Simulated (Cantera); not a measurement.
A Cantera script and its output.

```python
import numpy as np
import cantera as ct

gas = ct.Solution("gri30.yaml")
gas.TPX = 1175, 100000, {'C2H4': 1, 'O2': 3.45, 'N2': 30.3}
reactor = ct.IdealGasConstPressureReactor(gas, energy="on", clone=False)
net = ct.ReactorNet([reactor])
net.rtol, net.atol = 1e-08, 1e-16
show = ['C2H4', 'O2', 'CH3', 'H', 'CH4', 'NO', 'CO2']
times = np.geomspace(1e-06, 10, 10)

steps = ct.SolutionArray(gas, extra=["t"])
rows = []
print(f"{'t/s':>10s}{'T/K':>9s}{'P/Pa':>11s}" + "".join(f"{s:>11s}" for s in show))
for t in times:
    while net.time < t:
        t_next = net.step()
        steps.append(gas.state, t=t_next)
    rows.append([np.interp(t, steps.t, y) for y in (steps.T, steps.P, *steps(*show).X.T)])
    print(f"{t:10.3e}{rows[-1][0]:9.1f}{rows[-1][1]:11.4g}" + "".join(f"{x:11.3e}" for x in rows[-1][2:]))
rate = np.gradient(steps.T, steps.t)
print("integrator steps:", len(steps.t))
if steps.T.max() > steps.T[0] + 200:
    print(f"time of steepest temperature rise: {steps.t[rate.argmax()]:.4e} s")
gas.TPX = 1175, 100000, {'C2H4': 1, 'O2': 3.45, 'N2': 30.3}
gas.equilibrate("HP")
print(f"equilibrium (HP): T = {gas.T:.1f} K  " + "  ".join(f"{s} {gas[s].X[0]:.3e}" for s in show))
```

It prints:

```
       t/s      T/K       P/Pa       C2H4         O2        CH3          H        CH4         NO        CO2
 1.000e-06   1175.0      1e+05  2.878e-02  9.928e-02  5.904e-15  3.454e-14  3.310e-18  4.361e-26  1.443e-22
 5.995e-06   1175.0      1e+05  2.878e-02  9.928e-02  1.615e-13  2.120e-13  6.319e-16  1.726e-24  3.546e-20
 3.594e-05   1175.0      1e+05  2.878e-02  9.928e-02  4.860e-12  1.291e-12  1.068e-13  6.312e-23  6.842e-18
 2.154e-04   1175.0      1e+05  2.878e-02  9.928e-02  4.171e-10  3.763e-11  3.846e-11  6.073e-21  2.816e-15
 1.292e-03   1961.5      1e+05  1.050e-25  2.063e-02  3.637e-16  4.410e-03  4.089e-17  3.360e-05  4.060e-02
 7.743e-03   2157.2      1e+05 -1.927e-24  1.403e-02  4.822e-18  1.549e-04  1.233e-17  1.413e-04  5.440e-02
 4.642e-02   2165.2      1e+05  1.371e-30  1.356e-02  1.851e-19  9.793e-05  4.378e-20  4.050e-04  5.519e-02
 2.783e-01   2162.7      1e+05  1.379e-30  1.300e-02  1.870e-19  9.669e-05  4.499e-20  1.556e-03  5.518e-02
 1.668e+00   2159.6      1e+05  1.386e-30  1.234e-02  1.889e-19  9.529e-05  4.640e-20  2.907e-03  5.518e-02
 1.000e+01   2159.6      1e+05  1.386e-30  1.233e-02  1.890e-19  9.526e-05  4.643e-20  2.937e-03  5.518e-02
integrator steps: 1971
time of steepest temperature rise: 9.3819e-04 s
equilibrium (HP): T = 2159.6 K  C2H4 1.653e-30  O2 1.233e-02  CH3 2.743e-19  H 9.526e-05  CH4 6.740e-20  NO 2.937e-03  CO2 5.518e-02
```

Cantera simulation using GRI-Mech 3.0 (53 species, 325 reactions); the numbers are that mechanism's predictions, not measurements. GRI-Mech 3.0 was tuned for natural gas; its chemistry of ethylene as a main component is partial and can be far from experiment.
